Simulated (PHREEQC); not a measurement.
**Nickel, zinc or cadmium bath: an equilibrium model**

Make-up at 22 °C: 0.019 mol ZnSO4, 0.078 mol NaOH and 0.0038 mol H2SO4 per kg of water. Closed to the air; pH follows from the charge balance.

Equilibrium calculation in PHREEQC: ion-association model, wateq4f.dat.

**Question.** Give the saturation index SI = log(IAP/K) of Zn4(OH)6SO4 (Zn4(OH)6SO4), Zincite(c) (ZnO), Zn(OH)2-e (Zn(OH)2), Mirabilite (Na2SO4:10H2O), before anything precipitates. Which could form?

**Answer.** Zn4(OH)6SO4 +2.69; Zincite(c) +3.02; Zn(OH)2-e +2.83; Mirabilite -3.34. Supersaturated: Zn4(OH)6SO4, Zincite(c), Zn(OH)2-e. (pH 12.05.)

A positive SI says that a solid can form, not how fast.
